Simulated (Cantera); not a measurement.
An isothermal, constant-pressure homogeneous reactor starts with 2.39 % C2H4, 1.91 % O2, 95.7 % N2, at 973 K and 16.0 bar.

Model: GRI-Mech 3.0 (53 species, 325 reactions), integrated in Cantera. GRI-Mech 3.0 was tuned for natural gas; its chemistry of ethylene as a main component is partial and can be far from experiment. The pressure lies above the range GRI-Mech 3.0 was tuned for (to about 10 atm). Below about 1000 K GRI-Mech 3.0 lacks low-temperature oxidation paths. The temperature is held fixed by assumption; the heat of reaction is taken as removed at once.

### Question
Predict: x(C2H4) at 6.00 s; x(CH4) at 6.00 s; x(CH2O) at 6.00 s.

### Answer
| Quantity | Value |
|---|---|
| x(C2H4) at 6.00 s | 0.0110 (gas-phase equilibrium 5.18e-7) |
| x(CH4) at 6.00 s | 0.00112 (gas-phase equilibrium 0.0116) |
| x(CH2O) at 6.00 s | 5.99e-5 (gas-phase equilibrium 6.76e-9) |
